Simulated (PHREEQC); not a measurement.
## Geothermal or formation water: an equilibrium model

Model water analysis in mmol/kgw, 85 °C, pH 7.75: Na 67.1; K 1.79; Ca 6.07; Mg 5.39; Cl 81.7; S(6) 5.82; Alkalinity (meq/kgw) 0.063; Sr 1.55; Li 0.0675; Si 0.0272; Br 0.0772.

Valence states are taken as typed.

Model: Pitzer model, pitzer.dat, run in PHREEQC.

Each row changes one thing in this solution. This is a speciation only: nothing precipitates in the calculation.

| case | ionic strength (mol/kgw) | H4SiO4 (mol/kgw) | HCO3- (mol/kgw) | MgOH+ (mol/kgw) | H3SiO4- (mol/kgw) | CO2 (mol/kgw) | SI of Celestite (SrSO4) | SI of Gypsum (CaSO4:2H2O) |
|---|---|---|---|---|---|---|---|---|
| as made | 0.113 | 2.58e-5 | 2.16e-5 | 1.33e-5 | 1.37e-6 | 6.47e-7 | +0.79 | -0.84 |
| S(6) from 5.82 to 17.5 mmol/kgw | 0.136 | 2.58e-5 | 2.28e-5 | [?] | 1.39e-6 | [?] | +1.16 | -0.47 |
| all concentrations times 2 at the same typed pH | 0.226 | 5.13e-5 | [?] | 2.12e-5 | 3.14e-6 | [?] | +1.11 | -0.51 |
| Si from 0.0272 to 0.0816 mmol/kgw | 0.113 | 7.75e-5 | 1.90e-5 | 1.33e-5 | 4.10e-6 | 5.68e-7 | +0.79 | -0.84 |

### Question
Complete the blanks.

### Answer

- S(6) from 5.82 to 17.5 mmol/kgw, MgOH+ (mol/kgw): 1.17e-5
- S(6) from 5.82 to 17.5 mmol/kgw, CO2 (mol/kgw): 6.60e-7
- all concentrations times 2 at the same typed pH, HCO3- (mol/kgw): 6.83e-5
- all concentrations times 2 at the same typed pH, CO2 (mol/kgw): 1.83e-6

Some of these states are supersaturated (in Celestite, for instance). Away from 25 °C the constants follow the database's enthalpies or fits; those with neither stay at their 25 °C values.
